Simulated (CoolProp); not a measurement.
Vapour-liquid equilibrium of R134a (1) + CF3OCH3 (HFE-143m) (2) at 0.282 MPa; x and y are mole fractions of (1).

Values from CoolProp's multi-fluid Helmholtz-energy mixture model, Tillner-Roth 1994 and Akasaka 2012; pair parameters Bell 2016.

| x | bubble temperature, mixture model (K) | bubble temperature, Raoult's law (K) | y, mixture model | y, Raoult's law |
|---|---|---|---|---|
| 0.05 | 275.5 | 275.6 | 0.059 | 0.057 |
| 0.2 | 274.7 | 275.0 | 0.226 | 0.222 |
| 0.35 | 274.0 | 274.4 | 0.381 | 0.381 |
| 0.5 | 273.4 | 273.9 | 0.529 | 0.533 |
| 0.65 | 272.9 | 273.3 | 0.672 | 0.679 |
| 0.8 | 272.5 | 272.8 | 0.813 | 0.820 |
| 0.95 | 272.2 | 272.3 | 0.953 | 0.956 |

The largest gap from Raoult's law is -0.5 K in bubble temperature, at x = 0.5. No azeotrope shows between x = 0.05 and 0.95.

Pair parameters are fitted to limited data, so mixtures are less certain than the pure fluids.
